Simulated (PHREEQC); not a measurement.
PHREEQC input (ion-association model, wateq4f.dat):

```
SOLUTION_SPECIES
  PO4-3 + 3H+ = H3PO4  # constants of phreeqc.dat
    -log_k 21.721
    -delta_h -10.1 kJ
SOLUTION 1
  temp 25
  units mol/kgw
  pH 7 charge
  F 0.045
  Na 0.042
  P 2.1e-05
  C(4) 1 CO2(g) -2
END
```

Output (species under 1e-10 mol/kgw left out):

```
Initial solution 1.

-----------------------------Solution composition------------------------------

	Elements           Molality       Moles

	C(4)              3.409e-04   3.409e-04  Equilibrium with CO2(g)
	F                 4.500e-02   4.500e-02
	Na                4.200e-02   4.200e-02
	P                 2.100e-05   2.100e-05

----------------------------Description of solution----------------------------

                                       pH  =   4.297      Charge balance
                                       pe  =   4.000
                        Activity of water  =   0.999
                 Ionic strength (mol/kgw)  =   4.140e-02
                       Mass of water (kg)  =   1.000e+00
                 Total alkalinity (eq/kg)  =  -3.021e-03
                       Total CO2 (mol/kg)  =   3.409e-04
                       Temperature (°C)  =  25.00
                  Electrical balance (eq)  =  -1.893e-12
 Percent error, 100*(Cat-|An|)/(Cat+|An|)  =  -0.00
                               Iterations  =  13
                                  Total H  = 1.110155e+02
                                  Total O  = 5.550699e+01

----------------------------Distribution of species----------------------------

                                               Log       Log       Log    mole V
   Species          Molality    Activity  Molality  Activity     Gamma  cm³/mol

   H+              5.859e-05   5.047e-05    -4.232    -4.297    -0.065      0.00
   OH-             2.404e-10   1.981e-10    -9.619    -9.703    -0.084     (0)
   H2O             5.551e+01   9.985e-01     1.744    -0.001     0.000     18.07
C(4)          3.409e-04
   CO2             3.372e-04   3.405e-04    -3.472    -3.468     0.004     (0)
   HCO3-           3.571e-06   2.996e-06    -5.447    -5.523    -0.076     (0)
   NaHCO3          5.754e-08   5.809e-08    -7.240    -7.236     0.004     (0)
F             4.500e-02
   F-              4.097e-02   3.376e-02    -1.388    -1.472    -0.084     (0)
   HF              2.531e-03   2.555e-03    -2.597    -2.593     0.004     (0)
   NaF             6.634e-04   6.698e-04    -3.178    -3.174     0.004     (0)
   HF2-            4.016e-04   3.309e-04    -3.396    -3.480    -0.084     (0)
   H2F2            1.685e-05   1.701e-05    -4.773    -4.769     0.004     (0)
Na            4.200e-02
   Na+             4.134e-02   3.448e-02    -1.384    -1.462    -0.079     (0)
   NaF             6.634e-04   6.698e-04    -3.178    -3.174     0.004     (0)
   NaHCO3          5.754e-08   5.809e-08    -7.240    -7.236     0.004     (0)
   NaHPO4-         1.723e-09   1.445e-09    -8.764    -8.840    -0.076     (0)
P             2.100e-05
   H2PO4-          2.083e-05   1.747e-05    -4.681    -4.758    -0.076     (0)
   H3PO4           1.286e-07   1.298e-07    -6.891    -6.887     0.004     (0)
   HPO4-2          4.400e-08   2.150e-08    -7.357    -7.668    -0.311     (0)
   NaHPO4-         1.723e-09   1.445e-09    -8.764    -8.840    -0.076     (0)

------------------------------Saturation indices-------------------------------

  Phase               SI** log IAP   log K(298 K,   1 atm)

  CO2(g)           -2.00     -3.47   -1.47  CO2
  H2(g)           -16.59    -19.74   -3.15  H2
  H2O(g)           -1.51     -0.00    1.51  H2O
  Nahcolite        -6.44     -6.99   -0.55  NaHCO3
  Natron          -13.18    -14.49   -1.31  Na2CO3:10H2O
  O2(g)           -50.00    -52.89   -2.89  O2
  Thermonatrite   -14.61    -14.48    0.12  Na2CO3:H2O
  Trona           -20.67    -21.47   -0.80  NaHCO3:Na2CO3:2H2O

**For a gas, SI = log10(fugacity). Fugacity = pressure * phi / 1 atm.
  For ideal gases, phi = 1.
```

This is a speciation only: nothing precipitates in the calculation. H3PO4, which wateq4f.dat lacks, is added to it with the constant of phreeqc.dat. Rows of some solids may be left out of the saturation table. The pe isn't typed and stays at its default of 4, so the indices of metals, sulfur and redox gases mean little.
